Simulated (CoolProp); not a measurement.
A single-stage vapour-compression cycle with R1123: evaporating at 258.15 K (dew point), condensing at 319.15 K (bubble point), superheat 10 K, subcooling 2 K, compressor efficiency 0.7, no pressure losses. Each further row changes one setting.

The numbers come from the reference Helmholtz-energy equation of state, Akasaka 2020 in CoolProp.

```csv
case,cooling COP,pressure ratio,discharge temperature (K),refrigerating effect (kJ/kg),volumetric capacity (kJ/m³)
as stated,1.75,5.08,358.2,101,2860
evaporating temperature 263.15 K,2.00,4.32,[?],103,3440
condensing temperature 314.15 K,[?],[?],[?],111,[?]
subcooling 7 K,1.93,5.08,358.2,111,[?]
superheat 20 K,1.79,5.08,368.8,110,2950
compressor efficiency 0.6,[?],5.08,366.2,101,2860
```

Problem. Complete the blanks.

Solution. 
- evaporating temperature 263.15 K, discharge temperature (K): 355.3
- condensing temperature 314.15 K, cooling COP: 2.06
- condensing temperature 314.15 K, pressure ratio: 4.55
- condensing temperature 314.15 K, discharge temperature (K): 351.5
- condensing temperature 314.15 K, volumetric capacity (kJ/m³): 3140
- subcooling 7 K, volumetric capacity (kJ/m³): 3160
- compressor efficiency 0.6, cooling COP: 1.50
